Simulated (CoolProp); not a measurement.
The fluid at 293.15 K and 10.8 MPa is throttled through a valve to 7.48 MPa with no heat exchange. The same conditions are run with several fluids, on thermodynamics alone (safety and materials aside).

The numbers come from the reference Helmholtz-energy equation of state of each fluid (n-dodecane: Lemmon 2004; chloromethane (R40): Thol 2014; cis-2-butene: Lemmon 2005; n-pentane: Thol 2019; R114: Platzer 1990) in CoolProp. The equations of Platzer and Polt are older, rougher fits.

| fluid | temperature change (K) | final density (kg/m³) |
|---|---|---|
| n-dodecane | +1.5 | 754 |
| chloromethane (R40) | +1.0 | 934 |
| cis-2-butene | +1.2 | 630 |
| n-pentane | +1.3 | 634 |
| R114 | +1.1 | 1500 |
